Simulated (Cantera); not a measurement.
What does this Cantera script print?

```python
import numpy as np
import cantera as ct

gas_names = """
    C CF CF2 CF3 CF4 C2 C2F2 C2F4 C3 C4 C5 F F2
""".split()
cond_names = """
    C(gr)
""".split()


def load(file, names, dense=False):
    # The tables refer to 1 bar. Condensed volumes are neglected.
    table = {s.name: s for s in ct.Species.list_from_file(file)}
    out = []
    for n in names:
        d = dict(table[n].input_data)
        d["thermo"] = dict(d["thermo"], **{"reference-pressure": 1e5})
        if dense:
            d["equation-of-state"] = {"model": "constant-volume", "density": "1e6 g/cm^3"}
        out.append(ct.Species.from_dict(d))
    return out


gas = ct.Solution(thermo="ideal-gas", species=load("nasa_gas.yaml", gas_names))
cond = {s.name: ct.Solution(thermo="fixed-stoichiometry", species=[s], name=s.name)
        for s in load("nasa_condensed.yaml", cond_names, dense=True)}
atoms = {
    'CF4': {'C': 1, 'F': 4},
    'F2': {'F': 2},
}
top_T = {'C(gr)': 4500}  # K; cautious upper limits of use, not melting points


def equilibrate(T, P, feed):
    n = {}
    for name, mol in feed.items():
        for a, k in atoms[name].items():
            n[a] = n.get(a, 0.0) + k * mol
    gas.TPX = T, P, n
    mass = sum(n.values()) * gas.mean_molecular_weight
    gas.equilibrate("TP")
    valid = [c for c in cond.values() if c.min_temp <= T <= top_T.get(c.name, c.max_temp)]
    mix = ct.Mixture([(gas, mass / gas.mean_molecular_weight)] + [(c, 0.0) for c in valid])
    mix.T, mix.P = T, P
    mix.equilibrate("TP", solver="vcs", rtol=1e-11, max_steps=5000)
    return mix


results = []
T = 2150  # K
P = 1333.22  # Pa
for m in [0.36, 0.46, 0.57, 0.72, 0.9, 1.1, 1.4, 1.8, 2.2, 2.8]:
    feed = {'CF4': 1, 'F2': m}  # mol
    mix = equilibrate(T, P, feed)
    results.append((T, P, feed, dict(zip(mix.species_names, mix.species_moles))))
    x = sorted(zip(gas.X, gas.species_names), reverse=True)
    print(f"T = {T:g} K  P = {P:g} Pa  n(F2) = {m:g} mol  gas = {mix.phase_moles(0):.4g} mol")
    print("   x: " + "  ".join(f"{s} {v:.3e}" for v, s in x if v > 0.001))
    print("   condensed (mol): " + ("  ".join(f"{mix.phase(i).name} {mix.phase_moles(i):.4g}"
          for i in range(1, mix.n_phases) if mix.phase_moles(i) > 1e-12) or "none"))
```

Output:

```
T = 2150 K  P = 1333.22 Pa  n(F2) = 0.36 mol  gas = 1.763 mol
   x: CF4 5.534e-01  F 4.328e-01  CF2 1.071e-02  CF3 3.051e-03
   condensed (mol): none
T = 2150 K  P = 1333.22 Pa  n(F2) = 0.46 mol  gas = 1.955 mol
   x: CF4 5.015e-01  F 4.884e-01  CF2 7.626e-03  CF3 2.451e-03
   condensed (mol): none
T = 2150 K  P = 1333.22 Pa  n(F2) = 0.57 mol  gas = 2.169 mol
   x: F 5.389e-01  CF4 4.534e-01  CF2 5.662e-03  CF3 2.008e-03
   condensed (mol): none
T = 2150 K  P = 1333.22 Pa  n(F2) = 0.72 mol  gas = 2.464 mol
   x: F 5.942e-01  CF4 4.001e-01  CF2 4.110e-03  CF3 1.607e-03
   condensed (mol): none
T = 2150 K  P = 1333.22 Pa  n(F2) = 0.9 mol  gas = 2.821 mol
   x: F 6.455e-01  CF4 3.502e-01  CF2 3.048e-03  CF3 1.295e-03
   condensed (mol): none
T = 2150 K  P = 1333.22 Pa  n(F2) = 1.1 mol  gas = 3.218 mol
   x: F 6.893e-01  CF4 3.073e-01  CF2 2.346e-03  CF3 1.064e-03
   condensed (mol): none
T = 2150 K  P = 1333.22 Pa  n(F2) = 1.4 mol  gas = 3.816 mol
   x: F 7.380e-01  CF4 2.595e-01  CF2 1.728e-03
   condensed (mol): none
T = 2150 K  P = 1333.22 Pa  n(F2) = 1.8 mol  gas = 4.615 mol
   x: F 7.833e-01  CF4 2.148e-01  CF2 1.270e-03
   condensed (mol): none
T = 2150 K  P = 1333.22 Pa  n(F2) = 2.2 mol  gas = 5.414 mol
   x: F 8.153e-01  CF4 1.832e-01
   condensed (mol): none
T = 2150 K  P = 1333.22 Pa  n(F2) = 2.8 mol  gas = 6.613 mol
   x: F 8.488e-01  CF4 1.500e-01
   condensed (mol): none
```

Cantera equilibrium calculation (NASA polynomials, part measured and part estimated; ideal gas, pure solids and liquids). Gases not in the tables: C2F6 and larger saturated fluorocarbons.
